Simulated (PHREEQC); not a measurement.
## Hard or scaling water: speciation

Solution (56 °C): 0.27 mol BaCl2 and 0.00011 mol Na2SO4 per kg of water. Closed to the air; pH follows from the charge balance.

Computed with PHREEQC (ion-association model, wateq4f.dat).

```
Item                      Result
-----------------  -------------
ionic strength     0.810 mol/kgw
activity of water          0.986
```

```csv
species,molality,activity,log γ
Cl-,0.540,0.321,-0.225
Ba+2,0.270,0.0449,-0.779
Na+,0.000220,0.000152,-0.161
BaSO4,8.17e-5,9.84e-5,0.081
SO4-2,2.83e-5,4.37e-6,-0.811
H+,4.19e-7,3.09e-7,-0.132
OH-,4.12e-7,2.38e-7,-0.237
BaOH+,7.60e-9,4.85e-9,-0.195
NaSO4-,6.11e-9,3.98e-9,-0.186
```

Precipitation was switched off in this run. The solution is supersaturated, for example in Barite, so a real one may precipitate; this is no full list. Ionic strength above about 0.7 mol/kgw puts this run outside the model's range. Species that the database lacks are ignored. Away from 25 °C the constants follow the database's enthalpies or fits; those with neither stay at their 25 °C values.
